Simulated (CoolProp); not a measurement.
A single-stage vapour-compression cycle with the fluid: evaporating at 236.15 K (dew point), condensing at 282.15 K (bubble point), superheat 5 K, subcooling 2 K, compressor efficiency 0.9, no pressure losses. The same conditions are run with several fluids, on thermodynamics alone (safety and materials aside).

Computed with CoolProp (reference Helmholtz-energy equation of state of each fluid (R507A: Lemmon 2003; carbonyl sulfide: Lemmon 2006; 1-butene: Lemmon 2005; R227EA: Lemmon 2016; R125: Lemmon 2005; R124: de Vries 1995)). Blends and air are pseudo-pure fits.

### Question
Rank R507A, carbonyl sulfide, 1-butene, R227EA, R125, R124 by cooling COP, highest first.

### Answer
1-butene (3.99), R124 (3.89), carbonyl sulfide (3.86), R507A (3.68), R227EA (3.66), R125 (3.60)

```json
[
 {"fluid": "R507A", "pressure ratio": "5.19", "discharge temperature (K)": "298.0", "refrigerating effect (kJ/kg)": "136", "volumetric capacity (kJ/m³)": "1130"},
 {"fluid": "carbonyl sulfide", "pressure ratio": "4.69", "discharge temperature (K)": "342.6", "refrigerating effect (kJ/kg)": "248", "volumetric capacity (kJ/m³)": "1390"},
 {"fluid": "1-butene", "pressure ratio": "6.94", "discharge temperature (K)": "303.6", "refrigerating effect (kJ/kg)": "332", "volumetric capacity (kJ/m³)": "241"},
 {"fluid": "R227EA", "pressure ratio": "7.15", "discharge temperature (K)": "282.2", "refrigerating effect (kJ/kg)": "96.1", "volumetric capacity (kJ/m³)": "315"},
 {"fluid": "R125", "pressure ratio": "5.21", "discharge temperature (K)": "293.3", "refrigerating effect (kJ/kg)": "109", "volumetric capacity (kJ/m³)": "1170"},
 {"fluid": "R124", "pressure ratio": "7.28", "discharge temperature (K)": "295.9", "refrigerating effect (kJ/kg)": "134", "volumetric capacity (kJ/m³)": "288"}
]
```
